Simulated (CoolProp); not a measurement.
A single-stage vapour-compression cycle with the fluid: evaporating at 279.15 K (dew point), condensing at 344.15 K (bubble point), superheat 5 K, subcooling 0 K, compressor efficiency 0.9, no pressure losses. The same conditions are run with several fluids, on thermodynamics alone (safety and materials aside).

Computed with CoolProp (reference Helmholtz-energy equation of state of each fluid (R1224YDZ: Akasaka 2023; diethyl ether: Thol 2014; R245ca: Zhou 2016; sulfur dioxide: Gao 2016; n-perfluorohexane: Gao 2022; chloromethane (R40): Thol 2014)).

**Question.** Rank R1224YDZ, diethyl ether, R245ca, sulfur dioxide, n-perfluorohexane, chloromethane (R40) by cooling COP, highest first.

**Answer.** sulfur dioxide (2.98), chloromethane (R40) (2.95), diethyl ether (2.83), R245ca (2.77), R1224YDZ (2.70), n-perfluorohexane (1.78)

| fluid | pressure ratio | discharge temperature (K) | refrigerating effect (kJ/kg) | volumetric capacity (kJ/m³) |
|---|---|---|---|---|
| R1224YDZ | 8.27 | 344.2 | 101 | 466 |
| diethyl ether | 9.72 | 344.2 | 235 | 245 |
| R245ca | 9.94 | 344.2 | 128 | 335 |
| sulfur dioxide | 7.36 | 440.1 | 286 | 1590 |
| n-perfluorohexane | 13.3 | 344.2 | 32.4 | 55.8 |
| chloromethane (R40) | 5.71 | 411.6 | 292 | 2130 |

The compression ends wet for: R1224YDZ; diethyl ether; R245ca; n-perfluorohexane.
